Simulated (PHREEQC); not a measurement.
1.2 g of hydrous ferric oxide (600 m²/g; 0.2 weak and 0.005 strong sites per Fe, Dzombak-Morel constants, diffuse double layer) in 1 kg of water with 0.005 mol/kgw of an inert sodium salt, at 25 °C; the pH is set by adding NaOH or the inert anion's acid. O2 is buffered at 0.21 atm. CO2 from the air is kept out. Nothing may precipitate in this run.

Base run: PHREEQC, ion-association model, wateq4f.dat. Each further column changes one thing. The table gives surface charge σ (C/m²).

| pH | base | background salt from 0.005 to 0.0005 mol/kgw | oxide from 1.2 to 6 g/kgw | 0.0093 mol/kgw CuSO4 added |
|---|---|---|---|---|
| 3 | 0.309 | 0.262 | 0.327 | 0.030 |
| 3.5 | 0.250 | 0.178 | 0.275 | 0.030 |
| 4.5 | 0.135 | 0.071 | 0.149 | 0.033 |
| 5 | 0.092 | 0.043 | 0.100 | 0.043 |
| 6 | 0.038 | 0.014 | 0.040 | 0.073 |
| 6.5 | 0.023 | 0.008 | 0.023 | 0.081 |
| 7.5 | 0.006 | 0.002 | 0.006 | 0.082 |
| 8 | 0.001 | 0.000 | 0.001 | 0.073 |
| 9 | -0.009 | -0.003 | -0.010 | 0.046 |
| 9.5 | -0.018 | -0.006 | -0.018 | 0.030 |
| 10.5 | -0.051 | -0.024 | -0.054 | 0.002 |
| 11 | -0.082 | -0.051 | -0.088 | -0.011 |

The oxide is taken as insoluble; below pH 4 it would dissolve. In at least one series the solution becomes supersaturated in solids that the run did not let form, among them Tenorite, Brochantite, Antlerite. The database's constant for dissolved Cu(OH)2 is higher than later reviews accept.
